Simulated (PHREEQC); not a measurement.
Leach liquor

A solution holds 9.4 mmol/kgw HCl, 0.072 mmol/kgw MnSO4 and 0.2 mmol/kgw MgSO4, at 44 °C. Closed to the air; pH follows from the charge balance.

Computed with PHREEQC (ion-association model, wateq4f.dat).

Each row changes one thing in this solution. Precipitation was switched off in this run.

| case | pH | SO4-2 (mol/kgw) |
|---|---|---|
| as made | 2.07 | 0.000138 |
| HCl from 0.0094 to 0.00188 mol/kgw | 2.76 | 0.000213 |
| MnSO4 replaced by CdSO4 at the same molality | 2.07 | 0.000138 |
| MgSO4 left out | 2.07 | 3.67e-5 |
| HCl from 0.0094 to 0.00846 mol/kgw | 2.12 | 0.000144 |
| 0.0054 mol/kgw Ca(OH)2 added | 10.48 | 0.000186 |
| temperature from 44 to 10 °C | 2.07 | 0.000185 |
| MnSO4 from 7.2e-05 to 1.44e-05 mol/kgw | 2.07 | 0.000109 |

Some of these states are supersaturated (in Brucite, for instance). Constants without temperature data keep their 25 °C values here.
